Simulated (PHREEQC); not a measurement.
PHREEQC input (ion-association model, wateq4f.dat):

```
SOLUTION 1
  temp 25
  units mol/kgw
  pH 7 charge
  Cl 0.0045
  Sr 0.00225
  S(6) 0.052
  Na 0.104
  Si 5.9e-05
END
```

Output (species under 1e-08 mol/kgw left out):

```
Initial solution 1.

-----------------------------Solution composition------------------------------

	Elements           Molality       Moles

	Cl                4.500e-03   4.500e-03
	Na                1.040e-01   1.040e-01
	S(6)              5.200e-02   5.200e-02
	Si                5.900e-05   5.900e-05
	Sr                2.250e-03   2.250e-03

----------------------------Description of solution----------------------------

                                       pH  =   7.041      Charge balance
                                       pe  =   4.000
                        Activity of water  =   0.997
                 Ionic strength (mol/kgw)  =   1.444e-01
                       Mass of water (kg)  =   1.000e+00
                 Total alkalinity (eq/kg)  =   1.566e-17
                       Temperature (°C)  =  25.00
                  Electrical balance (eq)  =   3.182e-13
 Percent error, 100*(Cat-|An|)/(Cat+|An|)  =   0.00
                               Iterations  =   5
                                  Total H  = 1.110127e+02
                                  Total O  = 5.571445e+01

----------------------------Distribution of species----------------------------

                                               Log       Log       Log    mole V
   Species          Molality    Activity  Molality  Activity     Gamma  cm³/mol

   OH-             1.495e-07   1.096e-07    -6.825    -6.960    -0.135     (0)
   H+              1.124e-07   9.108e-08    -6.949    -7.041    -0.091      0.00
   H2O             5.551e+01   9.974e-01     1.744    -0.001     0.000     18.07
Cl            4.500e-03
   Cl-             4.500e-03   3.315e-03    -2.347    -2.479    -0.133     (0)
Na            1.040e-01
   Na+             9.702e-02   7.386e-02    -1.013    -1.132    -0.118     (0)
   NaSO4-          6.978e-03   5.346e-03    -2.156    -2.272    -0.116     (0)
S(6)          5.200e-02
   SO4-2           4.392e-02   1.444e-02    -1.357    -1.840    -0.483     (0)
   NaSO4-          6.978e-03   5.346e-03    -2.156    -2.272    -0.116     (0)
   SrSO4           1.105e-03   1.142e-03    -2.957    -2.942     0.014     (0)
   HSO4-           1.702e-07   1.279e-07    -6.769    -6.893    -0.124     (0)
Si            5.900e-05
   H4SiO4          5.887e-05   6.086e-05    -4.230    -4.216     0.014     (0)
   H3SiO4-         1.327e-07   9.852e-08    -6.877    -7.006    -0.129     (0)
Sr            2.250e-03
   Sr+2            1.145e-03   4.058e-04    -2.941    -3.392    -0.450     (0)
   SrSO4           1.105e-03   1.142e-03    -2.957    -2.942     0.014     (0)

------------------------------Saturation indices-------------------------------

  Phase               SI** log IAP   log K(298 K,   1 atm)

  Celestite         1.40     -5.23   -6.63  SrSO4
  Chalcedony       -0.66     -4.21   -3.55  SiO2
  Cristobalite     -0.63     -4.21   -3.59  SiO2
  H2(g)           -22.08    -25.23   -3.15  H2
  H2O(g)           -1.51     -0.00    1.51  H2O
  Halite           -5.19     -3.61    1.58  NaCl
  Mirabilite       -3.00     -4.12   -1.11  Na2SO4:10H2O
  O2(g)           -39.03    -41.92   -2.89  O2
  Quartz           -0.23     -4.21   -3.98  SiO2
  Silicagel        -1.20     -4.21   -3.02  SiO2
  SiO2(a)          -1.50     -4.21   -2.71  SiO2
  Thenardite       -3.92     -4.10   -0.18  Na2SO4

**For a gas, SI = log10(fugacity). Fugacity = pressure * phi / 1 atm.
  For ideal gases, phi = 1.
```

This is a speciation only: nothing precipitates in the calculation. Saturation is exceeded, for instance for Celestite; the values hold only as long as no solid forms. Rows of some solids may be left out of the saturation table. The pe isn't typed and stays at its default of 4, so the indices of metals, sulfur and redox gases mean little.
